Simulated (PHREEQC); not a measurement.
0.2 mol of Celestite (SrSO4) is brought to equilibrium with 1 kg of water, at several temperatures. Oxygen is held at 0.21 atm. No CO2 enters from the air. Solids allowed: Celestite. Others were left out.

All values are PHREEQC results (ion-association model, wateq4f.dat), not measurements.

Question: Predict dissolved Sr (mol/kgw), dissolved S (mol/kgw) at T (°C) = 18, 26, 58, 90.

Answer: 
```
T (°C)  dissolved Sr (mol/kgw)  dissolved S (mol/kgw)
------  ----------------------  ---------------------
18                    0.000647               0.000647
26                    0.000641               0.000641
58                    0.000545               0.000545
90                    0.000403               0.000403
```

At this temperature some constants are extrapolated from 25 °C, and those without enthalpy data are left unchanged.
